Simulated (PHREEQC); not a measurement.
PHREEQC input (ion-association model, wateq4f.dat):

```
SOLUTION 1
  temp 25
  units mol/kgw
  pH 7 charge
  Cl 0.0012
  Rb 0.0012
  Br 0.00029
END
```

Output (species under 1e-10 mol/kgw left out):

```
Initial solution 1.

-----------------------------Solution composition------------------------------

	Elements           Molality       Moles

	Br                2.900e-04   2.900e-04
	Cl                1.200e-03   1.200e-03
	Rb                1.200e-03   1.200e-03

----------------------------Description of solution----------------------------

                                       pH  =   3.555      Charge balance
                                       pe  =   4.000
                        Activity of water  =   1.000
                 Ionic strength (mol/kgw)  =   1.490e-03
                       Mass of water (kg)  =   1.000e+00
                 Total alkalinity (eq/kg)  =  -2.900e-04
                       Temperature (°C)  =  25.00
                  Electrical balance (eq)  =   1.551e-13
 Percent error, 100*(Cat-|An|)/(Cat+|An|)  =   0.00
                               Iterations  =   7
                                  Total H  = 1.110127e+02
                                  Total O  = 5.550622e+01

----------------------------Distribution of species----------------------------

                                               Log       Log       Log    mole V
   Species          Molality    Activity  Molality  Activity     Gamma  cm³/mol

   H+              2.900e-04   2.784e-04    -3.538    -3.555    -0.018      0.00
   H2O             5.551e+01   9.999e-01     1.744    -0.000     0.000     18.07
Br            2.900e-04
   Br-             2.900e-04   2.778e-04    -3.538    -3.556    -0.019     (0)
Cl            1.200e-03
   Cl-             1.200e-03   1.149e-03    -2.921    -2.940    -0.019     (0)
Rb            1.200e-03
   Rb+             1.200e-03   1.149e-03    -2.921    -2.940    -0.019     (0)

------------------------------Saturation indices-------------------------------

  Phase               SI** log IAP   log K(298 K,   1 atm)

  H2(g)           -15.11    -18.26   -3.15  H2
  H2O(g)           -1.51     -0.00    1.51  H2O
  O2(g)           -52.97    -55.86   -2.89  O2

**For a gas, SI = log10(fugacity). Fugacity = pressure * phi / 1 atm.
  For ideal gases, phi = 1.
```

No solid was allowed to form. Rows of some solids may be left out of the saturation table. The pe isn't typed and stays at its default of 4, so the indices of metals, sulfur and redox gases mean little.
